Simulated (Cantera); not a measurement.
**Stirred combustor or abatement burner**

A perfectly stirred reactor is fed with 2.55 % CH4, 2.09 % H2, 13.1 % O2, 82.3 % N2, equivalence ratio 0.47, at 1.01 bar; it is adiabatic with a 475 K inlet, and is followed from long to short residence time, starting on the burning branch (τ in s: 0.25, 0.11, 0.046, 0.02, 0.0086, 0.0037, 0.0016, 0.00068, 0.00029, 0.00013, 5.4e-05, 2.3e-05).

Cantera simulation using GRI-Mech 3.0 (53 species, 325 reactions); the numbers are that mechanism's predictions, not measurements.

```tsv
τ (s)	T (K)	x CH4	x H2	x O2	x CH2CO	x H2O2
0.25	1250	4.43e-5	6.47e-5	0.0703	4.98e-8	2.49e-7
0.11	1246	7.94e-5	0.000122	0.0705	9.16e-8	4.00e-7
0.046	1238	0.000153	0.000248	0.0710	1.75e-7	6.94e-7
0.020	1220	0.000321	0.000543	0.0722	3.96e-7	1.35e-6
0.0086	475	0.0255	0.0209	0.131	<1e-12	<1e-12
0.0037	475	0.0255	0.0209	0.131	<1e-12	<1e-12
0.0016	475	0.0255	0.0209	0.131	<1e-12	<1e-12
0.00068	475	0.0255	0.0209	0.131	<1e-12	<1e-12
0.00029	475	0.0255	0.0209	0.131	<1e-12	<1e-12
0.00013	475	0.0255	0.0209	0.131	<1e-12	<1e-12
5.4e-5	475	0.0255	0.0209	0.131	<1e-12	<1e-12
2.3e-5	475	0.0255	0.0209	0.131	<1e-12	<1e-12
```
x: mole fraction; the columns are a selection and need not sum to one.
